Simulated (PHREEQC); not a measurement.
Part of a PHREEQC output (ion-association model, wateq4f.dat) (species under 1e-09 mol/kgw left out):

```
Initial solution 1.

-----------------------------Solution composition------------------------------

	Elements           Molality       Moles

	As(5)             1.000e-02   1.000e-02
	N(5)              3.100e-02   3.100e-02
	Pb                1.550e-02   1.550e-02

----------------------------Description of solution----------------------------

                                       pH  =   2.318      Charge balance
                                       pe  =   4.000
                        Activity of water  =   0.999
                 Ionic strength (mol/kgw)  =   4.713e-02
                       Mass of water (kg)  =   1.000e+00
                 Total alkalinity (eq/kg)  =  -1.000e-02
                       Temperature (°C)  =  25.00
                  Electrical balance (eq)  =   2.133e-14
 Percent error, 100*(Cat-|An|)/(Cat+|An|)  =   0.00
                               Iterations  =   9
                                  Total H  = 1.110424e+02
                                  Total O  = 5.563922e+01

----------------------------Distribution of species----------------------------

                                               Log       Log       Log    mole V
   Species          Molality    Activity  Molality  Activity     Gamma  cm³/mol

   H+              5.612e-03   4.805e-03    -2.251    -2.318    -0.067      0.00
   H2O             5.551e+01   9.990e-01     1.744    -0.000     0.000     18.07
As(5)         1.000e-02
   H2AsO4-         5.612e-03   4.627e-03    -2.251    -2.335    -0.084     (0)
   H3AsO4          4.388e-03   4.436e-03    -2.358    -2.353     0.005     (0)
   HAsO4-2         1.441e-07   6.663e-08    -6.841    -7.176    -0.335     (0)
N(5)          3.100e-02
   NO3-            2.851e-02   2.311e-02    -1.545    -1.636    -0.091     (0)
   PbNO3+          2.493e-03   2.055e-03    -2.603    -2.687    -0.084     (0)
Pb            1.550e-02
   Pb+2            1.301e-02   6.014e-03    -1.886    -2.221    -0.335     (0)
   PbNO3+          2.493e-03   2.055e-03    -2.603    -2.687    -0.084     (0)
   PbOH+           2.957e-08   2.438e-08    -7.529    -7.613    -0.084     (0)
   Pb2OH+3         1.862e-08   3.282e-09    -7.730    -8.484    -0.754     (0)

------------------------------Saturation indices-------------------------------

  Phase               SI** log IAP   log K(298 K,   1 atm)

  As2O5(cr)       -12.93     -4.70    8.23  As2O5
  H2(g)           -12.64    -15.79   -3.15  H2
  H2O(g)           -1.51     -0.00    1.51  H2O
  Litharge        -10.30      2.42   12.72  PbO
  Massicot        -10.49      2.42   12.91  PbO
  Minium          -53.81     19.88   73.69  Pb3O4
  O2(g)           -57.92    -60.81   -2.89  O2
  Pb(OH)2          -5.74      2.41    8.15  Pb(OH)2
  Pb2O(OH)2       -21.37      4.83   26.20  PbO:Pb(OH)2
  Pb2O3           -43.57     17.47   61.04  Pb2O3
  Pb3(AsO4)2       -4.28    -39.68  -35.40  Pb3(AsO4)2
  PbMetal         -14.49    -10.22    4.27  Pb
  PbO:0.3H2O      -10.56      2.42   12.98  PbO:0.33H2O
  Plattnerite     -34.25     15.05   49.30  PbO2

**For a gas, SI = log10(fugacity). Fugacity = pressure * phi / 1 atm.
  For ideal gases, phi = 1.
```

**Question.** What share of the Pb does its main species hold, and what mean charge does dissolved Pb carry?

**Answer.** Pb+2 holds 84 % of the Pb; over all its species the charge per Pb is 1.84.

No solid was allowed to form. The database has no arsenate complexes of Pb. Rows of some solids may be left out of the saturation table. The pe isn't typed and stays at its default of 4, so the indices of metals, sulfur and redox gases mean little.
